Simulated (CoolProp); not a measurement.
A single-stage vapour-compression cycle with the fluid: evaporating at 255.15 K (dew point), condensing at 303.15 K (bubble point), superheat 5 K, subcooling 5 K, compressor efficiency 0.65, no pressure losses. The same conditions are run with several fluids, on thermodynamics alone (safety and materials aside).

Model: reference Helmholtz-energy equation of state of each fluid (CF3OCH3 (HFE-143m): Akasaka 2012; R1132(E): Akasaka 2024; fluoroethane (R161): Wu 2012; cis-2-butene: Lemmon 2005; R410A: Lemmon 2003; R227EA: Lemmon 2016), in CoolProp. Blends and air are pseudo-pure fits.

Question: Rank CF3OCH3 (HFE-143m), R1132(E), fluoroethane (R161), cis-2-butene, R410A, R227EA by cooling COP, highest first.

Answer: cis-2-butene (3.03), fluoroethane (R161) (2.90), CF3OCH3 (HFE-143m) (2.86), R1132(E) (2.75), R410A (2.73), R227EA (2.70)

```
fluid                pressure ratio  discharge temperature (K)  refrigerating effect (kJ/kg)  volumetric capacity (kJ/m³)
-------------------  --------------  -------------------------  ----------------------------  ---------------------------
CF3OCH3 (HFE-143m)             5.16                      328.2                           155                          971
R1132(E)                       4.22                      349.6                           202                         2920
fluoroethane (R161)            4.59                      355.1                           316                         1710
cis-2-butene                   6.15                      342.9                           348                          375
R410A                          4.39                      352.1                           180                         2900
R227EA                         5.61                      309.5                          87.9                          680
```
